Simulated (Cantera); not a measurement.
An isothermal, constant-pressure homogeneous reactor starts with 0.821 % CH2O, 2.61 % O2, 96.6 % N2, at 948 K and 210000 Pa.

Computed with Cantera and GRI-Mech 3.0 (53 species, 325 reactions). Below about 1000 K GRI-Mech 3.0 lacks low-temperature oxidation paths.

One state of this run: x CH2O = 2.78e-12; x O2 = 0.0207; x HCN = <1e-12; x C2H6 = <1e-12; x HCO = <1e-12; x H2O2 = 2.81e-6; x C2H4 = <1e-12. x: mole fraction; the columns are a selection and need not sum to one.

Problem. Which value of t (s) does it belong to?
(A) 0.000100
(B) 0.0807
(C) 0.246
(D) 0.752

Solution. D, 0.752
